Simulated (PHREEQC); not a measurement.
Buffer: an equilibrium model

Consider water at 25 °C with 72 mmol/kgw HF, 0.51 mmol/kgw K2HPO4 and 0.16 mmol/kgw KCl. Closed to the air; pH follows from the charge balance.

All values are PHREEQC results (ion-association model, wateq4f.dat), not measurements.

Each row changes one thing in this solution. No solid was allowed to form.

| case | pH | ionic strength (mol/kgw) |
|---|---|---|
| as made | 2.22 | 0.00773 |
| 0.1 mol/kgw TMAH added | 12.32 | 0.102 |
| temperature from 25 to 30 °C | 2.23 | 0.00757 |
| K2HPO4 left out | 2.19 | 0.00707 |
| HF from 0.072 to 0.0072 mol/kgw | 2.81 | 0.00281 |
| HF left out | 8.91 | 0.00168 |
| KCl from 0.00016 to 1.6e-05 mol/kgw | 2.22 | 0.00759 |
| 0.0011 mol/kgw HCl added | 2.18 | 0.00832 |

(CH3)4N+ isn't in the database: it is added as a free cation with an ion size of 4 Å. H3PO4, which wateq4f.dat lacks, is added to it with the constant of phreeqc.dat.
